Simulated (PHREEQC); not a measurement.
## Buffer (model solution)

Dissolve 0.0011 mol NaHCO3, 0.011 mol Na2HPO4 and 0.018 mol KCl per kg of water at 25 °C. Closed to the air; pH follows from the charge balance.

Computed with PHREEQC (ion-association model, phreeqc.dat).

Each row changes one thing in this solution. No solid was allowed to form.

```csv
case,pH,ionic strength (mol/kgw),HCO3- (mol/kgw),NaHCO3 (mol/kgw),CO2 (mol/kgw),SI of Sylvite (KCl),SI of Halite (NaCl)
as made,8.94,0.0513,0.00100,8.67e-6,2.11e-6,-4.57,-5.13
KCl from 0.018 to 0.0036 mol/kgw,8.97,0.0371,0.00100,9.06e-6,2.02e-6,-5.95,-5.81
temperature from 25 to 40 °C,8.81,0.0513,0.000992,7.84e-6,2.46e-6,-4.65,-5.15
Na2HPO4 replaced by NaHSO4 at the same molality,2.21,0.0443,9.52e-8,4.37e-10,0.00110,-4.57,-5.41
diluted 2-fold with water,8.99,0.0258,0.000506,2.41e-6,1.00e-6,-5.13,-5.69
diluted 10-fold with water,8.95,0.00519,0.000104,1.16e-7,2.45e-7,-6.46,-7.02
KCl from 0.018 to 0.18 mol/kgw,8.78,0.212,0.00101,6.88e-6,2.66e-6,-2.69,-4.23
NaHCO3 from 0.0011 to 0.00011 mol/kgw,9.21,0.0504,9.40e-5,7.81e-7,1.06e-7,-4.57,-5.15
```

Species that the database lacks are ignored. Away from 25 °C the constants follow the database's enthalpies or fits; those with neither stay at their 25 °C values.
